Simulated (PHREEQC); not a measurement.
NaOH is added in steps, without added water, to 1 kg of water holding 0.0011 mol/kgw H2SO4, 0.00049 mol/kgw Li2SO4 and 0.0015 mol/kgw MgSO4, at 25 °C. Oxygen alone is held at its pressure in air (log pO2 = -0.68). CO2 from the air is kept out. The run lets Brucite, Mirabilite, Epsomite precipitate or redissolve, and no other solid.

Base run: PHREEQC, ion-association model, wateq4f.dat. Each further column changes one thing. The table gives pH.

```csv
NaOH added (mol),base,H2SO4 from 0.0011 to 0.00022 mol/kgw,Li2SO4 left out,H2SO4 from 0.0011 to 0.00055 mol/kgw,no solid may form
0,2.76,3.44,2.75,3.05,2.76
0.00066,2.92,9.96,2.91,3.45,2.92
0.001155,3.09,10.00,3.08,9.59,3.09
0.001815,3.52,10.07,3.51,10.01,3.52
0.002475,9.99,10.17,9.98,10.08,10.29
0.00297,10.03,10.28,10.02,10.15,10.74
0.00363,10.10,10.55,10.09,10.29,11.02
0.004125,10.17,10.83,10.16,10.47,11.15
0.004785,10.31,11.09,10.30,10.83,11.28
0.005445,10.59,11.26,10.59,11.09,11.39
0.00594,10.86,11.35,10.86,11.22,11.45
0.0066,11.10,11.45,11.11,11.35,11.53
```

 In at least one series the solution becomes supersaturated in solids that the run did not let form, among them Brucite.
